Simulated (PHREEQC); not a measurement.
NaOH is added in steps, without added water, to 1 kg of water holding 0.03 mol ZnI2, 3.5e-05 mol CaBr2 and 0.00033 mol H3AsO3, at 25 °C. No oxygen is let in. No CO2 enters from the air. Only these solids could form: Portlandite, Zincite(c), Arsenolite.

Base run: PHREEQC, ion-association model, wateq4f.dat. Each further column changes one thing. The table gives H2AsO3- (mol/kgw).

```tsv
NaOH added (mol)	base	CaBr2 left out	H3AsO3 from 0.00033 to 3.3e-05 mol/kgw	no solid may form
0	7.93e-8	7.93e-8	7.99e-9	7.93e-8
0.008	1.07e-6	1.07e-6	1.07e-7	3.98e-5
0.016	1.15e-6	1.15e-6	1.15e-7	6.02e-5
0.024	1.26e-6	1.26e-6	1.26e-7	7.82e-5
0.032	1.41e-6	1.41e-6	1.41e-7	9.69e-5
0.04	1.65e-6	1.65e-6	1.65e-7	0.000119
0.048	2.10e-6	2.10e-6	2.10e-7	0.000149
0.056	3.57e-6	3.57e-6	3.58e-7	0.000204
0.064	0.000328	0.000328	3.28e-5	0.000319
```

 In at least one series the solution becomes supersaturated in solids that the run did not let form, among them Zincite(c). Solids allowed in the column 'CaBr2 left out': Zincite(c), Arsenolite.
